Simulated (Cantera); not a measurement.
A perfectly stirred reactor is fed with C₂H₄ : O₂ : N₂ = 1 : 2.73 : 10.3 (molar parts), equivalence ratio 1.1, at 14.0 bar; it is adiabatic with a 673 K inlet, and is followed from long to short residence time, starting on the burning branch (τ in s: 0.024, 0.013, 0.0068, 0.0036, 0.0019, 0.001, 0.00054, 0.00029, 0.00015, 8.1e-05, 4.3e-05, 2.3e-05, 1.2e-05).

Detailed kinetics in Cantera: GRI-Mech 3.0 (53 species, 325 reactions). GRI-Mech 3.0 was tuned for natural gas; its chemistry of ethylene as a main component is partial and can be far from experiment. The pressure lies above the range GRI-Mech 3.0 was tuned for (to about 10 atm).

x: mole fraction; the columns are a selection and need not sum to one.

```tsv
τ (s)	T (K)	x C₂H₄	x O₂	x NO₂	x CH₄	x HCO
0.024	2655	…	0.00283	1.04e-6	4.71e-8	8.11e-8
0.013	2655	…	0.00289	1.02e-6	8.52e-8	8.68e-8
0.0068	2654	…	0.00301	9.91e-7	1.57e-7	9.82e-8
0.0036	2651	…	0.00322	9.49e-7	2.78e-7	1.19e-7
0.0019	2647	…	0.00356	8.96e-7	4.76e-7	1.59e-7
0.0010	2639	…	0.00409	8.41e-7	7.81e-7	2.34e-7
0.00054	2627	…	0.00485	7.94e-7	1.19e-6	3.66e-7
0.00029	2608	…	0.00593	7.53e-7	1.75e-6	6.07e-7
0.00015	2580	…	0.00747	7.09e-7	2.56e-6	1.08e-6
8.1e-5	2545	…	0.00933	6.54e-7	3.62e-6	1.88e-6
4.3e-5	2500	…	0.0117	5.77e-7	5.35e-6	3.39e-6
2.3e-5	2447	…	0.0146	4.84e-7	8.45e-6	6.12e-6
1.2e-5	2381	…	0.0183	3.77e-7	1.52e-5	1.14e-5
```

### Question
Fill in the missing entries.

### Answer

- 0.024, x C₂H₄: 2.52e-7
- 0.013, x C₂H₄: 4.61e-7
- 0.0068, x C₂H₄: 8.70e-7
- 0.0036, x C₂H₄: 1.61e-6
- 0.0019, x C₂H₄: 2.94e-6
- 0.0010, x C₂H₄: 5.29e-6
- 0.00054, x C₂H₄: 9.14e-6
- 0.00029, x C₂H₄: 1.56e-5
- 0.00015, x C₂H₄: 2.68e-5
- 8.1e-5, x C₂H₄: 4.39e-5
- 4.3e-5, x C₂H₄: 7.27e-5
- 2.3e-5, x C₂H₄: 0.000121
- 1.2e-5, x C₂H₄: 0.000213
